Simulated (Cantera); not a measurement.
Cantera with NASA thermochemical tables; ideal gases at 1 bar, condensed phases pure. Values are per mole of reaction as written; species without (g) are pure solids or liquids, kept so even where they would boil at 1 bar.

**Question.** Between 300 and 1873 K, where is each reaction favourable under standard conditions?
- 3 O₂(g) + 2 Cr₂O₃ = 4 CrO₃(g)
- 4 Cr₂O₃ + 3 N₂(g) = 6 NO₂(g) + 8 Cr
- Cr₂O₃ + 2 NO₂(g) = 7 O(g) + 2 CrN

**Answer.** 
- 3 O₂(g) + 2 Cr₂O₃ = 4 CrO₃(g): ΔG° is 1012 kJ at 300 K and 661 kJ at 1873 K; it stays positive (K < 1). ΔH° is 1019 kJ and ΔS° 191 J/K at 1873 K.
- 4 Cr₂O₃ + 3 N₂(g) = 6 NO₂(g) + 8 Cr: ΔG° is 4525 kJ at 300 K and 3502 kJ at 1873 K; it stays positive (K < 1). ΔH° is 4717 kJ and ΔS° 649 J/K at 1873 K.
- Cr₂O₃ + 2 NO₂(g) = 7 O(g) + 2 CrN: ΔG° is 2384 kJ at 300 K and 1303 kJ at 1873 K; it stays positive (K < 1). ΔH° is 2614 kJ and ΔS° 700 J/K at 1873 K.
